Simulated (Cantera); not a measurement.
## Reactions in the system C-O-Ti

Source: NASA polynomial tables (part measured, part estimated), evaluated in Cantera. Values are per mole of reaction as written; species without (g) are pure solids or liquids, kept so even where they would boil at 1 bar. TiC, TiO: taken at fixed stoichiometry.

CO(g) + Ti → C + TiO

```
T (K)  ΔH° (kJ)  ΔS° (J/K)  ΔG° (kJ)  log10 K
-----  --------  ---------  --------  -------
450      -432.3     -188.3    -347.5    40.34
550      -431.7     -187.3    -328.7    31.22
650      -430.8     -185.8    -310.1    24.92
750      -429.7     -184.2    -291.6    20.31
850      -428.4     -182.6    -273.3    16.79
950      -427.0     -181.0    -255.1    14.02
1050     -425.6     -179.6    -237.0    11.79
```

2 O(g) + TiC → TiO + CO(g)

```json
[
 {"T (K)": "450", "ΔH° (kJ)": "-968.8", "ΔS° (J/K)": "-117.6", "ΔG° (kJ)": "-915.9", "log10 K": "106.31"},
 {"T (K)": "550", "ΔH° (kJ)": "-969.8", "ΔS° (J/K)": "-119.5", "ΔG° (kJ)": "-904.0", "log10 K": "85.86"},
 {"T (K)": "650", "ΔH° (kJ)": "-970.6", "ΔS° (J/K)": "-121.0", "ΔG° (kJ)": "-892.0", "log10 K": "71.68"},
 {"T (K)": "750", "ΔH° (kJ)": "-971.3", "ΔS° (J/K)": "-122.0", "ΔG° (kJ)": "-879.9", "log10 K": "61.28"},
 {"T (K)": "850", "ΔH° (kJ)": "-971.8", "ΔS° (J/K)": "-122.6", "ΔG° (kJ)": "-867.6", "log10 K": "53.32"},
 {"T (K)": "950", "ΔH° (kJ)": "-972.1", "ΔS° (J/K)": "-122.9", "ΔG° (kJ)": "-855.3", "log10 K": "47.03"},
 {"T (K)": "1050", "ΔH° (kJ)": "-972.1", "ΔS° (J/K)": "-122.9", "ΔG° (kJ)": "-843.1", "log10 K": "41.94"}
]
```

2 Ti3O5 + C → 5 TiO2 + TiC

```csv
T (K),ΔH° (kJ),ΔS° (J/K),ΔG° (kJ),log10 K
450,7.6,3.6,5.9,-0.69
550,-19.1,-55.7,11.5,-1.09
650,-18.9,-55.4,17.1,-1.37
750,-18.9,-55.3,22.6,-1.57
850,-19.2,-55.6,28.1,-1.73
950,-20.0,-56.5,33.7,-1.86
1050,-21.4,-58.0,39.5,-1.96
```

C + 2 TiO2 → CO(g) + Ti2O3

| T (K) | ΔH° (kJ) | ΔS° (J/K) | ΔG° (kJ) | log10 K |
|---|---|---|---|---|
| 450 | 259.5 | 172.3 | 182.0 | -21.12 |
| 550 | 262.0 | 177.4 | 164.4 | -15.61 |
| 650 | 262.9 | 179.0 | 146.6 | -11.78 |
| 750 | 263.9 | 180.4 | 128.6 | -8.96 |
| 850 | 264.8 | 181.5 | 110.5 | -6.79 |
| 950 | 265.6 | 182.4 | 92.3 | -5.08 |
| 1050 | 266.4 | 183.2 | 74.0 | -3.68 |
